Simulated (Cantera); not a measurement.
An adiabatic, constant-volume homogeneous reactor starts with CH3OH : O2 : N2 = 1 : 0.75 : 2.82 (molar parts), equivalence ratio 2.0, at 1548 K and 1.01 bar. Integrator tolerance rtol = 1e-08.

Computed with Cantera and GRI-Mech 3.0 (53 species, 325 reactions). GRI-Mech 3.0 was tuned for natural gas; its chemistry of methanol as a main component is partial and can be far from experiment.

Q: What does this change do: initial temperature 1548 to 1650 K?

A: 
```json
[
 {"quantity": "time of steepest temperature rise", "before": "0.104 ms", "after": "44.4 µs"},
 {"quantity": "temperature at 2.00 s", "before": "2833 K", "after": "2876 K"},
 {"quantity": "equilibrium temperature", "before": "2833 K", "after": "2876 K"},
 {"quantity": "x(CH3OH) at 2.00 s", "before": "<1e-12 (gas-phase equilibrium <1e-12)", "after": "<1e-12 (gas-phase equilibrium <1e-12)"},
 {"quantity": "x(O2) at 2.00 s", "before": "0.000784 (gas-phase equilibrium 0.000784)", "after": "0.00109 (gas-phase equilibrium 0.00109)"},
 {"quantity": "x(H2O2) at 2.00 s", "before": "1.18e-7 (gas-phase equilibrium 1.18e-7)", "after": "1.44e-7 (gas-phase equilibrium 1.44e-7)"},
 {"quantity": "x(CH2O) at 2.00 s", "before": "1.54e-8 (gas-phase equilibrium 1.54e-8)", "after": "1.47e-8 (gas-phase equilibrium 1.47e-8)"},
 {"quantity": "x(HCO) at 2.00 s", "before": "6.10e-7 (gas-phase equilibrium 6.10e-7)", "after": "6.56e-7 (gas-phase equilibrium 6.56e-7)"},
 {"quantity": "x(H2O) at 2.00 s", "before": "0.205 (gas-phase equilibrium 0.205)", "after": "0.201 (gas-phase equilibrium 0.201)"}
]
```

Q: What does this change do: constant pressure in place of constant volume?

A: 
```json
[
 {"quantity": "time of steepest temperature rise", "before": "0.104 ms", "after": "0.116 ms"},
 {"quantity": "temperature at 2.00 s", "before": "2833 K", "after": "2602 K"},
 {"quantity": "equilibrium temperature", "before": "2833 K", "after": "2602 K"},
 {"quantity": "x(CH3OH) at 2.00 s", "before": "<1e-12 (gas-phase equilibrium <1e-12)", "after": "<1e-12 (gas-phase equilibrium <1e-12)"},
 {"quantity": "x(O2) at 2.00 s", "before": "0.000784 (gas-phase equilibrium 0.000784)", "after": "0.000286 (gas-phase equilibrium 0.000286)"},
 {"quantity": "x(H2O2) at 2.00 s", "before": "1.18e-7 (gas-phase equilibrium 1.18e-7)", "after": "3.13e-8 (gas-phase equilibrium 3.13e-8)"},
 {"quantity": "x(CH2O) at 2.00 s", "before": "1.54e-8 (gas-phase equilibrium 1.54e-8)", "after": "6.47e-9 (gas-phase equilibrium 6.47e-9)"},
 {"quantity": "x(HCO) at 2.00 s", "before": "6.10e-7 (gas-phase equilibrium 6.10e-7)", "after": "2.22e-7 (gas-phase equilibrium 2.22e-7)"},
 {"quantity": "x(H2O) at 2.00 s", "before": "0.205 (gas-phase equilibrium 0.205)", "after": "0.211 (gas-phase equilibrium 0.211)"}
]
```

Q: What does this change do: pressure from 1.01 bar to 0.410 bar?

A: 
| quantity | before | after |
|---|---|---|
| time of steepest temperature rise | 0.104 ms | 0.241 ms |
| temperature at 2.00 s | 2833 K | 2768 K |
| equilibrium temperature | 2833 K | 2768 K |
| x(CH3OH) at 2.00 s | <1e-12 (gas-phase equilibrium <1e-12) | <1e-12 (gas-phase equilibrium <1e-12) |
| x(O2) at 2.00 s | 0.000784 (gas-phase equilibrium 0.000784) | 0.00115 (gas-phase equilibrium 0.00115) |
| x(H2O2) at 2.00 s | 1.18e-7 (gas-phase equilibrium 1.18e-7) | 7.89e-8 (gas-phase equilibrium 7.89e-8) |
| x(CH2O) at 2.00 s | 1.54e-8 (gas-phase equilibrium 1.54e-8) | 6.02e-9 (gas-phase equilibrium 6.02e-9) |
| x(HCO) at 2.00 s | 6.10e-7 (gas-phase equilibrium 6.10e-7) | 3.27e-7 (gas-phase equilibrium 3.27e-7) |
| x(H2O) at 2.00 s | 0.205 (gas-phase equilibrium 0.205) | 0.200 (gas-phase equilibrium 0.200) |
